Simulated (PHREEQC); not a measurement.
PHREEQC input (ion-association model, phreeqc.dat):

```
SOLUTION 1
  temp 20
  units mol/kgw
  pH 7 charge
  P 0.235
  K 0.44
END
```

Output:

```
Initial solution 1.

-----------------------------Solution composition------------------------------

	Elements           Molality       Moles

	K                 4.400e-01   4.400e-01
	P                 2.350e-01   2.350e-01

----------------------------Description of solution----------------------------

                                       pH  =   7.468      Charge balance
                                       pe  =   4.000
    Specific Conductance (µS/cm,  20°C)  = 27286
                        Density (g/cm³)  =   1.03000
                               Volume (L)  =   1.00951
                        Activity of water  =   0.989
                 Ionic strength (mol/kgw)  =   5.906e-01
                       Mass of water (kg)  =   1.000e+00
                 Total alkalinity (eq/kg)  =   2.050e-01
                       Temperature (°C)  =  20.00
                  Electrical balance (eq)  =   6.288e-12
 Percent error, 100*(Cat-|An|)/(Cat+|An|)  =   0.00
                               Iterations  =   8
                                  Total H  = 1.112774e+02
                                  Total O  = 5.644622e+01

----------------------------Distribution of species----------------------------

                                               Log       Log       Log    mole V
   Species          Molality    Activity  Molality  Activity     Gamma  cm³/mol

   OH-             3.202e-07   1.990e-07    -6.495    -6.701    -0.207     -3.02
   H+              4.474e-08   3.402e-08    -7.349    -7.468    -0.119      0.00
   H2O             5.551e+01   9.890e-01     1.744    -0.005     0.000     18.05
H(0)          1.505e-26
   H2              7.523e-27   8.619e-27   -26.124   -26.065     0.059     28.61
K             4.400e-01
   K+              4.128e-01   2.618e-01    -0.384    -0.582    -0.198      9.45
   KHPO4-          2.719e-02   1.861e-02    -1.566    -1.730    -0.165     39.78
O(0)          0.000e+00
   O2              0.000e+00   0.000e+00   -41.961   -41.902     0.059     29.98
P             2.350e-01
   HPO4-2          1.778e-01   3.645e-02    -0.750    -1.438    -0.688      9.51
   H2PO4-          3.002e-02   2.055e-02    -1.523    -1.687    -0.165     34.61
   KHPO4-          2.719e-02   1.861e-02    -1.566    -1.730    -0.165     39.78
   PO4-3           2.412e-05   4.363e-07    -4.618    -6.360    -1.743    -17.38
   H3PO4           8.455e-08   9.687e-08    -7.073    -7.014     0.059     47.12

------------------------------Saturation indices-------------------------------

  Phase               SI** log IAP   log K(293 K,   1 atm)

  H2(g)           -22.98    -26.06   -3.09  H2
  H2O(g)           -1.64     -0.00    1.63  H2O
  O2(g)           -39.05    -41.90   -2.85  O2

**For a gas, SI = log10(fugacity). Fugacity = pressure * phi / 1 atm.
  For ideal gases, phi = 1.
```

This is a speciation only: nothing precipitates in the calculation. Rows of some solids may be left out of the saturation table. The pe isn't typed and stays at its default of 4, so the indices of metals, sulfur and redox gases mean little. The printed conductance leaves out ions that have no diffusion coefficient in the database.
